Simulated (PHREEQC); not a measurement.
Part of a PHREEQC output (ion-association model, phreeqc.dat) (species under 1e-09 mol/kgw left out):

```
Initial solution 1.

-----------------------------Solution composition------------------------------

	Elements           Molality       Moles

	Cl                4.600e-05   4.600e-05
	F                 1.520e-01   1.520e-01
	K                 2.200e-02   2.200e-02

----------------------------Description of solution----------------------------

                                       pH  =   2.316      Charge balance
                                       pe  =   4.000
    Specific Conductance (µS/cm,  25°C)  = 4115
                        Density (g/cm³)  =   0.99910
                               Volume (L)  =   1.00478
                        Activity of water  =   0.997
                 Ionic strength (mol/kgw)  =   2.750e-02
                       Mass of water (kg)  =   1.000e+00
                 Total alkalinity (eq/kg)  =  -1.300e-01
                       Temperature (°C)  =  25.00
                  Electrical balance (eq)  =   2.834e-11
 Percent error, 100*(Cat-|An|)/(Cat+|An|)  =   0.00
                               Iterations  =   8
                                  Total H  = 1.111425e+02
                                  Total O  = 5.550622e+01

----------------------------Distribution of species----------------------------

                                               Log       Log       Log    mole V
   Species          Molality    Activity  Molality  Activity     Gamma  cm³/mol

   H+              5.503e-03   4.829e-03    -2.259    -2.316    -0.057      0.00
   H2O             5.551e+01   9.971e-01     1.744    -0.001     0.000     18.07
Cl            4.600e-05
   Cl-             4.600e-05   3.914e-05    -4.337    -4.407    -0.070     18.20
F             1.520e-01
   HF              1.161e-01   1.168e-01    -0.935    -0.932     0.003     12.50
   F-              1.900e-02   1.613e-02    -1.721    -1.792    -0.071     -1.19
   HF2-            8.462e-03   7.230e-03    -2.073    -2.141    -0.068     22.19
K             2.200e-02
   K+              2.200e-02   1.870e-02    -1.658    -1.728    -0.071      9.12

------------------------------Saturation indices-------------------------------

  Phase               SI** log IAP   log K(298 K,   1 atm)

  H2(g)           -12.68    -15.78   -3.10  H2
  H2O(g)           -1.50     -0.00    1.50  H2O
  O2(g)           -57.93    -60.82   -2.89  O2
  Sylvite          -7.04     -6.14    0.90  KCl

**For a gas, SI = log10(fugacity). Fugacity = pressure * phi / 1 atm.
  For ideal gases, phi = 1.
```

Problem. What share of the F does its main species hold, and what mean charge does dissolved F carry?

Solution. HF holds 76 % of the F; over all its species the charge per F is -0.18.

No solid was allowed to form. Rows of some solids may be left out of the saturation table. The pe isn't typed and stays at its default of 4, so the indices of metals, sulfur and redox gases mean little. The printed conductance leaves out ions that have no diffusion coefficient in the database.
